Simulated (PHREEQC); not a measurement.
PHREEQC input (ion-association model, wateq4f.dat):

```
SOLUTION 1
  temp 20
  units mmol/kgw
  pH 7 charge
  Li 4
  C(4) 3.8
  Na 4.4
END
```

Output:

```
Initial solution 1.

-----------------------------Solution composition------------------------------

	Elements           Molality       Moles

	C(4)              3.800e-03   3.800e-03
	Li                4.000e-03   4.000e-03
	Na                4.400e-03   4.400e-03

----------------------------Description of solution----------------------------

                                       pH  =  11.188      Charge balance
                                       pe  =   4.000
                        Activity of water  =   1.000
                 Ionic strength (mol/kgw)  =   1.156e-02
                       Mass of water (kg)  =   1.000e+00
                 Total alkalinity (eq/kg)  =   8.400e-03
                       Total CO2 (mol/kg)  =   3.800e-03
                       Temperature (°C)  =  20.00
                  Electrical balance (eq)  =  -6.898e-14
 Percent error, 100*(Cat-|An|)/(Cat+|An|)  =  -0.00
                               Iterations  =   8
                                  Total H  = 1.110140e+02
                                  Total O  = 5.551879e+01

----------------------------Distribution of species----------------------------

                                               Log       Log       Log    mole V
   Species          Molality    Activity  Molality  Activity     Gamma  cm³/mol

   OH-             1.171e-03   1.047e-03    -2.932    -2.980    -0.048     (0)
   H+              7.128e-12   6.481e-12   -11.147   -11.188    -0.041      0.00
   H2O             5.551e+01   9.998e-01     1.744    -0.000     0.000     18.05
C(4)          3.800e-03
   CO3-2           3.297e-03   2.164e-03    -2.482    -2.665    -0.183     (0)
   HCO3-           3.700e-04   3.331e-04    -3.432    -3.477    -0.046     (0)
   NaCO3-          1.327e-04   1.195e-04    -3.877    -3.923    -0.046     (0)
   NaHCO3          7.156e-07   7.175e-07    -6.145    -6.144     0.001     (0)
   CO2             5.188e-09   5.202e-09    -8.285    -8.284     0.001     (0)
H(0)          6.240e-34
   H2              3.120e-34   3.128e-34   -33.506   -33.505     0.001     (0)
Li            4.000e-03
   Li+             4.000e-03   3.607e-03    -2.398    -2.443    -0.045     (0)
Na            4.400e-03
   Na+             4.267e-03   3.831e-03    -2.370    -2.417    -0.047     (0)
   NaCO3-          1.327e-04   1.195e-04    -3.877    -3.923    -0.046     (0)
   NaHCO3          7.156e-07   7.175e-07    -6.145    -6.144     0.001     (0)
O(0)          1.940e-27
   O2              9.702e-28   9.727e-28   -27.013   -27.012     0.001     (0)

------------------------------Saturation indices-------------------------------

  Phase               SI** log IAP   log K(293 K,   1 atm)

  CO2(g)           -6.88     -8.28   -1.41  CO2
  H2(g)           -30.38    -33.50   -3.13  H2
  H2O(g)           -1.64     -0.00    1.64  H2O
  Nahcolite        -5.30     -5.89   -0.59  NaHCO3
  Natron           -5.99     -7.50   -1.51  Na2CO3:10H2O
  O2(g)           -24.16    -27.01   -2.85  O2
  Thermonatrite    -7.66     -7.50    0.16  Na2CO3:H2O
  Trona           -12.82    -13.39   -0.57  NaHCO3:Na2CO3:2H2O

**For a gas, SI = log10(fugacity). Fugacity = pressure * phi / 1 atm.
  For ideal gases, phi = 1.
```

This is a speciation only: nothing precipitates in the calculation. Species that the database lacks are ignored. Rows of some solids may be left out of the saturation table. The pe isn't typed and stays at its default of 4, so the indices of metals, sulfur and redox gases mean little.
